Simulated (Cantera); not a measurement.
Charge: 1 mol Fe, 0.83 mol CO, 2.6 mol N2, 2.9 mol H2S.

Cantera equilibrium calculation (NASA polynomials, part measured and part estimated; ideal gas, pure solids and liquids). Candidate condensed phases: C, C6H6, C7H8, C8H18, Fe, Fe(CO)5, FeO, Fe(OH)2, Fe(OH)3, FeS, FeSO4, FeS2, Fe2O3, Fe2(SO4)3, Fe3O4, H2O, H2SO4, S; 154 gas species. FeS: taken at fixed stoichiometry. Kinetics and transport are ignored.

Stable condensed phases, one row left out:

```
T in °C \ P in Pa
              10      41     160     670    2700   11000   45000  180000  740000 3000000
   1027        A       A       A       A       A       A       A       A       A       A
    977        A       A       A       A       A       A       A       A       A       B
    927        A       A       A       A       A       A       A       A       A       B
    877        A       A       A       A       A       A       A       A       B       B
    827        A       A       A       A       A       A       A       A       B       B
    727        A       A       A       A       A       A       B       B       B       B
    677        A       A       A       A       A       B       B       B       B       B
    627        A       A       A       A       A       B       B       B       B       B
    577        A       A       A       A       B       B       B       B       B       B
    527        A       A       A       B       B       B       B       B       B       B
    477        A       B       B       B       B       B       B       B       B       C
```

A: FeS; B: C + FeS; C: C + FeS + FeS2.

Give the row for 777 °C.

10: FeS; 41: FeS; 160: FeS; 670: FeS; 2700: FeS; 11000: FeS; 45000: FeS; 180000: C + FeS; 740000: C + FeS; 3000000: C + FeS.
